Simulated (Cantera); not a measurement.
Feed: 1 mol CH4, 0.042 mol H2O, 0.85 mol N2, at 46.0 Pa.

Equilibrium computed with Cantera from the NASA thermochemical tables; the gas is ideal and each condensed phase is pure. Candidate condensed phases: C, C6H6, C7H8, C8H18, H2O; 136 gas species. The numbers say what is thermodynamically allowed, not how fast it happens. All values below are at 1100 K.

Base state: H2 0.696, N2 0.290, CO 0.0143 (mole fractions); condensed: C(graphite).

**Question.** What changes in the equilibrium state with this change: H2O from 0.042 to 0.31 mol?

**Answer.** 
| species | before | after |
|---|---|---|
| H2 | 0.696 | 0.666 |
| N2 | 0.290 | 0.245 |
| CO | 0.0143 | 0.0893 |
| C(graphite), mol | 0.958 | 0.690 |

**Question.** What changes in the equilibrium state with this change: CH4 replaced by C2H5OH?

**Answer.** 
```csv
species,before,after
H2,0.696,0.617
CO,0.0143,0.211
N2,0.290,0.172
"C(graphite), mol",0.958,0.958
```
